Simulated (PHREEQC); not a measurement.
PHREEQC input (ion-association model, wateq4f.dat):

```
SOLUTION 1
  temp 25
  units mol/kgw
  pH 7 charge
  S(6) 0.2515
  Mn(2) 0.0015
  Cl 0.0092
  Ca 0.0046
  F 0.00078
  Na 0.50078
END
```

Output (species under 1e-08 mol/kgw left out):

```
Initial solution 1.

-----------------------------Solution composition------------------------------

	Elements           Molality       Moles

	Ca                4.600e-03   4.600e-03
	Cl                9.200e-03   9.200e-03
	F                 7.800e-04   7.800e-04
	Mn(2)             1.500e-03   1.500e-03
	Na                5.008e-01   5.008e-01
	S(6)              2.515e-01   2.515e-01

----------------------------Description of solution----------------------------

                                       pH  =   7.244      Charge balance
                                       pe  =   4.000
                        Activity of water  =   0.988
                 Ionic strength (mol/kgw)  =   6.094e-01
                       Mass of water (kg)  =   1.000e+00
                 Total alkalinity (eq/kg)  =   1.163e-16
                       Temperature (°C)  =  25.00
                  Electrical balance (eq)  =   1.006e-13
 Percent error, 100*(Cat-|An|)/(Cat+|An|)  =   0.00
                               Iterations  =   8
                                  Total H  = 1.110124e+02
                                  Total O  = 5.651222e+01

----------------------------Distribution of species----------------------------

                                               Log       Log       Log    mole V
   Species          Molality    Activity  Molality  Activity     Gamma  cm³/mol

   OH-             2.814e-07   1.736e-07    -6.551    -6.760    -0.210     (0)
   H+              7.519e-08   5.699e-08    -7.124    -7.244    -0.120      0.00
   H2O             5.551e+01   9.882e-01     1.744    -0.005     0.000     18.07
Ca            4.600e-03
   CaSO4           2.721e-03   3.130e-03    -2.565    -2.504     0.061     (0)
   Ca+2            1.877e-03   4.744e-04    -2.727    -3.324    -0.597     (0)
   CaF+            2.648e-06   1.811e-06    -5.577    -5.742    -0.165     (0)
Cl            9.200e-03
   Cl-             9.194e-03   5.792e-03    -2.036    -2.237    -0.201     (0)
   MnCl+           5.632e-06   3.769e-06    -5.249    -5.424    -0.174     (0)
F             7.800e-04
   F-              7.104e-04   4.382e-04    -3.148    -3.358    -0.210     (0)
   NaF             6.616e-05   7.612e-05    -4.179    -4.118     0.061     (0)
   CaF+            2.648e-06   1.811e-06    -5.577    -5.742    -0.165     (0)
   MnF+            7.236e-07   4.842e-07    -6.141    -6.315    -0.174     (0)
   HF              3.255e-08   3.746e-08    -7.487    -7.426     0.061     (0)
Mn(2)         1.500e-03
   MnSO4           8.164e-04   9.394e-04    -3.088    -3.027     0.061     (0)
   Mn+2            6.771e-04   1.597e-04    -3.169    -3.797    -0.627     (0)
   MnCl+           5.632e-06   3.769e-06    -5.249    -5.424    -0.174     (0)
   MnF+            7.236e-07   4.842e-07    -6.141    -6.315    -0.174     (0)
   MnOH+           1.064e-07   7.119e-08    -6.973    -7.148    -0.174     (0)
Na            5.008e-01
   Na+             4.272e-01   3.019e-01    -0.369    -0.520    -0.151     (0)
   NaSO4-          7.350e-02   5.004e-02    -1.134    -1.301    -0.167     (0)
   NaF             6.616e-05   7.612e-05    -4.179    -4.118     0.061     (0)
S(6)          2.515e-01
   SO4-2           1.745e-01   3.308e-02    -0.758    -1.480    -0.722     (0)
   NaSO4-          7.350e-02   5.004e-02    -1.134    -1.301    -0.167     (0)
   CaSO4           2.721e-03   3.130e-03    -2.565    -2.504     0.061     (0)
   MnSO4           8.164e-04   9.394e-04    -3.088    -3.027     0.061     (0)
   HSO4-           2.805e-07   1.833e-07    -6.552    -6.737    -0.185     (0)

------------------------------Saturation indices-------------------------------

  Phase               SI** log IAP   log K(298 K,   1 atm)

  Birnessite      -10.43     33.17   43.60  MnO2
  Fluorite          0.56    -10.04  -10.60  CaF2
  Gypsum           -0.23     -4.81   -4.58  CaSO4:2H2O
  H2(g)           -22.49    -25.64   -3.15  H2
  H2O(g)           -1.52     -0.01    1.51  H2O
  Halite           -4.34     -2.76    1.58  NaCl
  Hausmannite      -6.49     54.54   61.03  Mn3O4
  Manganite        -3.41     21.93   25.34  MnOOH
  Mirabilite       -1.46     -2.57   -1.11  Na2SO4:10H2O
  MnCl2:4H2O      -11.00     -8.29    2.71  MnCl2:4H2O
  MnSO4            -7.95     -5.28    2.67  MnSO4
  Nsutite          -9.39     33.17   42.56  MnO2
  O2(g)           -38.22    -41.11   -2.89  O2
  Portlandite     -11.65     11.15   22.80  Ca(OH)2
  Pyrochroite      -4.52     10.68   15.20  Mn(OH)2
  Pyrolusite       -8.21     33.17   41.38  MnO2
  Thenardite       -2.34     -2.52   -0.18  Na2SO4

**For a gas, SI = log10(fugacity). Fugacity = pressure * phi / 1 atm.
  For ideal gases, phi = 1.
```

This is a speciation only: nothing precipitates in the calculation. The solution is supersaturated, for example in Fluorite, so a real one may precipitate; this is no full list. Rows of some solids may be left out of the saturation table. The pe isn't typed and stays at its default of 4, so the indices of metals, sulfur and redox gases mean little.
